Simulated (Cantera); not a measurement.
# Premixed flame

A freely propagating, adiabatic, planar premixed flame of 5.43 % C2H6, 19.8 % O2, 74.7 % N2, unburnt at 450 K and 0.130 bar; mixture-averaged transport, grid criteria slope 0.08 and curve 0.16, no radiation.

Cantera simulation using GRI-Mech 3.0 (53 species, 325 reactions); the numbers are that mechanism's predictions, not measurements. Burning velocities carry a grid error of a few per cent, more on coarse grids.

```
z (mm)  T (K)  u (m/s)   x C2H6    x O2     x CH4    x NO2    x C2H4      x H2
------  -----  -------  -------  ------  --------  -------  --------  --------
-6.16     450     1.06   0.0543   0.198   2.35e-7    <1e-8   7.99e-8  0.000763
-4.10     451     1.06   0.0542   0.198   3.24e-6    <1e-8   1.72e-6   0.00252
-3.08     455     1.07   0.0541   0.197   1.68e-5    <1e-8   1.26e-5   0.00487
-2.05     497     1.18   0.0531   0.193  0.000138  2.45e-8  0.000180   0.00994
-1.03     864     2.10   0.0408   0.162   0.00117  4.62e-8   0.00230    0.0191
-0.513   1282     3.19   0.0191   0.122   0.00206  1.70e-8   0.00430    0.0237
0        1668     4.23  0.00162  0.0755   0.00132    <1e-8   0.00238    0.0238
0.513    1811     4.60  1.03e-5  0.0484  0.000193    <1e-8  0.000176    0.0181
1.03     1839     4.66  1.43e-8  0.0376   1.29e-5    <1e-8   4.37e-6    0.0147
2.05     1861     4.70    <1e-8  0.0314   5.06e-8    <1e-8     <1e-8    0.0140
4.10     1885     4.74    <1e-8  0.0288     <1e-8    <1e-8     <1e-8    0.0144
8.21     1917     4.81    <1e-8  0.0275     <1e-8    <1e-8     <1e-8    0.0141
16.4     1966     4.91    <1e-8  0.0262     <1e-8    <1e-8     <1e-8    0.0130
```
x: mole fraction of selected species; z is measured from the peak of heat release.

| Quantity | Result |
|---|---|
| laminar burning velocity | 105 cm/s |
| thermal thickness | 2.05 mm |
| peak x(CH4) | 0.00211 |
| peak x(C2H4) | 0.00441 |
| peak x(H2) | 0.0247 |
| grid points | 162 |
